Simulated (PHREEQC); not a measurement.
PHREEQC input (Pitzer model, pitzer.dat):

```
SOLUTION 1
  temp 20
  units mol/kgw
  pH 7 charge
  S(6) 0.98
  Na 5.66
  Cl 3.882
  Fe 0.091
  C(4) 1 CO2(g) -2
END
```

Output (species under 1e-10 mol/kgw left out):

```
Initial solution 1.

-----------------------------Solution composition------------------------------

	Elements           Molality       Moles

	C(4)              1.818e-04   1.818e-04  Equilibrium with CO2(g)
	Cl                3.882e+00   3.882e+00
	Fe                9.100e-02   9.100e-02
	Na                5.660e+00   5.660e+00
	S(6)              9.800e-01   9.800e-01

----------------------------Description of solution----------------------------

                                       pH  =   4.781      Charge balance
                                       pe  =   4.000
    Specific Conductance (µS/cm,  20°C)  = 168540
                        Density (g/cm³)  =   1.22906
                               Volume (L)  =   1.11222
                        Activity of water  =   0.810
                 Ionic strength (mol/kgw)  =   6.913e+00
                       Mass of water (kg)  =   1.000e+00
                 Total alkalinity (eq/kg)  =   5.389e-16
                       Total CO2 (mol/kg)  =   1.818e-04
                       Temperature (°C)  =  20.00
                  Electrical balance (eq)  =  -2.114e-13
 Percent error, 100*(Cat-|An|)/(Cat+|An|)  =  -0.00
                               Iterations  =  22
                         Gamma iterations  =   6
                      Osmotic coefficient  =   1.10316
                         Density of water  =   0.99820
                                  Total H  = 1.110125e+02
                                  Total O  = 5.942662e+01

----------------------------Distribution of species----------------------------

                                                    MacInnes  MacInnes
                                MacInnes       Log       Log       Log    mole V
   Species          Molality    Activity  Molality  Activity     Gamma  cm³/mol

   H+              4.812e-06   1.656e-05    -5.318    -4.781     0.537      0.00
   OH-             8.891e-10   3.347e-10    -9.051    -9.475    -0.424      5.54
   H2O             5.551e+01   8.098e-01     1.744    -0.092     0.000     18.05
C(4)          1.818e-04
   CO2             1.459e-04   3.916e-04    -3.836    -3.407     0.429     34.19
   HCO3-           3.587e-05   8.141e-06    -4.445    -5.089    -0.644     38.98
   CO3-2           1.898e-09   2.021e-11    -8.722   -10.694    -1.973     10.13
Cl            3.882e+00
   Cl-             3.882e+00   2.429e+00     0.589     0.385    -0.204     20.10
Fe            9.100e-02
   Fe+2            9.100e-02   6.042e-02    -1.041    -1.219    -0.178    -17.12
Na            5.660e+00
   Na+             5.660e+00   5.946e+00     0.753     0.774     0.021      1.36
S(6)          9.800e-01
   SO4-2           9.800e-01   8.515e-03    -0.009    -2.070    -2.061     26.80
   HSO4-           3.107e-05   1.171e-05    -4.508    -4.932    -0.424     41.77

------------------------------Saturation indices-------------------------------

  Phase               SI** log IAP   log K(293 K,   1 atm)

  Burkeite         -9.42    -10.19   -0.77  Na6CO3(SO4)2
  CO2(g)           -2.00     -3.41   -1.41  CO2	 Pressure   0.0 atm, phi 1.000
  H2O(g)           -1.73     -0.09    1.63  H2O
  Halite           -0.41      1.16    1.57  NaCl
  Mirabilite        0.03     -1.44   -1.46  Na2SO4:10H2O
  Nahcolite        -3.96    -14.70  -10.74  NaHCO3
  Natron           -9.24    -10.06   -0.82  Na2CO3:10H2O
  Thenardite       -0.24     -0.52   -0.28  Na2SO4
  Trona           -12.65    -24.03  -11.38  Na3H(CO3)2:2H2O

**For a gas, SI = log10(fugacity). Fugacity = pressure * phi / 1 atm.
  For ideal gases, phi = 1.
```

No solid was allowed to form. In brines, pH and single-ion activities rest on the MacInnes convention. Rows of some solids may be left out of the saturation table. The pe isn't typed and stays at its default of 4, so the indices of metals, sulfur and redox gases mean little.
